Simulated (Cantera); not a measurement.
## Reactions in the system Cl-O-Ti

Source: NASA polynomial tables (part measured, part estimated), evaluated in Cantera. Values are per mole of reaction as written; species without (g) are pure solids or liquids, kept so even where they would boil at 1 bar.

6 TiCl2 + 2 O3(g) → 3 TiCl4(g) + 3 TiO2

| T (K) | ΔH° (kJ) | ΔS° (J/K) | ΔG° (kJ) | log10 K |
|---|---|---|---|---|
| 425 | -2319.7 | 199.1 | -2404.3 | 295.50 |
| 525 | -2323.8 | 190.5 | -2423.8 | 241.15 |
| 625 | -2328.4 | 182.4 | -2442.4 | 204.12 |
| 725 | -2333.8 | 174.5 | -2460.3 | 177.25 |
| 825 | -2340.0 | 166.5 | -2477.3 | 156.85 |
| 925 | -2346.9 | 158.5 | -2493.6 | 140.81 |
| 1025 | -2354.9 | 150.3 | -2509.0 | 127.86 |
| 1125 | -2363.8 | 142.1 | -2523.6 | 117.17 |
| 1225 | -2373.7 | 133.7 | -2537.4 | 108.19 |
